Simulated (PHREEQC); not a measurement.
A PHREEQC input (ion-association model, wateq4f.dat):

```
SOLUTION 1
  temp 25
  units mg/L
  pH 6.77
  pe 10.4
  Na 1.94
  K 0.000955
  Ca 7.08
  Mg 1.49
  Cl 4.93
  S(6) 3.97 as SO4
  Alkalinity 21.1 as HCO3 charge
  Sr 1.42
  Zn 0.0338
  Ba 0.0191
  O(0) 0.39
  F 0.00324
END
USE solution 1
EQUILIBRIUM_PHASES 1
  Gypsum 0 0
  Celestite 0 0
  CO2(g) -2.5 10
END
```

It stops with these messages:

```
ERROR: Alkalinity cannot be used with charge balance or solution phase boundary constraints.
ERROR: Program terminating due to input errors.
```

The fault: charge balance asked on alkalinity. The line should read `as HCO3` where the input has `as HCO3 charge`. With the mend the run ends at pH 6.84 and ionic strength 0.000869 mol/kgw.
